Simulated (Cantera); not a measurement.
## Ignition delay

Mixture: 11.7 % C2H4, 18.5 % O2, 69.7 % N2, equivalence ratio 1.9, at 5.00 bar, adiabatic and at constant pressure. Ignition delay is the time to a rise of 400 K.

Model: GRI-Mech 3.0 (53 species, 325 reactions), integrated in Cantera. GRI-Mech 3.0 was tuned for natural gas; its chemistry of ethylene as a main component is partial and can be far from experiment.

```json
[
 {"T0 (K)": "1275", "delay (ms)": "0.135"},
 {"T0 (K)": "1375", "delay (ms)": "0.0227"},
 {"T0 (K)": "1475", "delay (ms)": "0.00874"},
 {"T0 (K)": "1575", "delay (ms)": "0.00497"},
 {"T0 (K)": "1675", "delay (ms)": "0.00334"},
 {"T0 (K)": "1775", "delay (ms)": "0.00244"},
 {"T0 (K)": "1875", "delay (ms)": "0.00189"}
]
```

The apparent activation energy between 1675 and 1875 K comes out as 74 kJ/mol.
